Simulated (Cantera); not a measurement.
Feed: 1 mol c-C4F8, 0.037 mol F2, 1 mol H2, equilibrated at 2375 K and 13300 Pa.

Equilibrium computed with Cantera from the NASA thermochemical tables; the gas is ideal and each condensed phase is pure. The feed counts by its element totals alone. The tables' values for C2F4 are old estimates; treat these amounts as uncertain. Gases not in the tables: C2F6 and larger saturated fluorocarbons. Kinetics and transport are ignored.

| species | before | after |
|---|---|---|
| HF | 0.478 | 0.568 |
| CF4 | 0.235 | 0.432 |
| CF2 | 0.199 | 6.12e-6 |
| F | 0.0724 | 4.14e-7 |
| CF3 | 0.0136 | 3.55e-6 |
| CF | 0.00158 | <1e-9 |
| C2F4 | 1.93e-5 | <1e-9 |
| H | 1.46e-5 | <1e-9 |
| C2F2 | 1.19e-5 | <1e-9 |
| CHF3 | 1.38e-5 | 4.07e-6 |
| C(graphite), mol | 2.12 | 2.48 |
Gas species are given as mole fractions.

Q: Name the change that produced these shifts.
A) temperature from 2375 K to 1348 K
B) pressure from 13300 Pa to 4.20 Pa
C) pressure from 13300 Pa to 3200 Pa
D) temperature from 2375 K to 2250 K

A: A, temperature from 2375 K to 1348 K
